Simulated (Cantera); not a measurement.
## Reactions in the system Cl-O-Ti

Cantera with NASA thermochemical tables; ideal gases at 1 bar, condensed phases pure. Values are per mole of reaction as written; species without (g) are pure solids or liquids, kept so even where they would boil at 1 bar. TiO: taken at fixed stoichiometry.

2 Cl₂(g) + TiO ⇌ O(g) + TiCl₄

| T (K) | ΔH° (kJ) | ΔS° (J/K) | ΔG° (kJ) | log10 K |
|---|---|---|---|---|
| 300 | -12.2 | -67.1 | 7.9 | -1.38 |
| 498 | -1.8 | -40.2 | 18.2 | -1.91 |
| 523 | -0.6 | -37.9 | 19.2 | -1.92 |
| 548 | 0.5 | -35.7 | 20.1 | -1.92 |
